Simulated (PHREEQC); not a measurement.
2.6 g of hydrous ferric oxide (600 m²/g; 0.2 weak and 0.005 strong sites per Fe, Dzombak-Morel constants, diffuse double layer) in 1 kg of water with 0.01 mol/kgw of an inert sodium salt and 1e-05 mol/kgw NaAsO2, at 25 °C; the pH is set by adding NaOH or the inert anion's acid. No oxygen is let in. The system is closed to CO2. Nothing may precipitate in this run.

Model: ion-association model, wateq4f.dat, run in PHREEQC.

```
pH   As sorbed (%)  surface charge σ (C/m²)  surface potential ψ (mV)
---  -------------  -----------------------  ------------------------
4             99.8                    0.224                       183
4.5           99.9                    0.166                       168
5             99.9                    0.116                       151
5.5           99.9                    0.078                       132
6             99.9                    0.050                       110
6.5           99.9                    0.031                        86
7             99.9                    0.017                        60
7.5           99.9                    0.008                        34
8             99.9                    0.001                         6
8.5           99.9                   -0.005                       -22
9             99.8                   -0.013                       -49
9.5           99.7                   -0.024                       -75
10            99.2                   -0.041                      -100
```
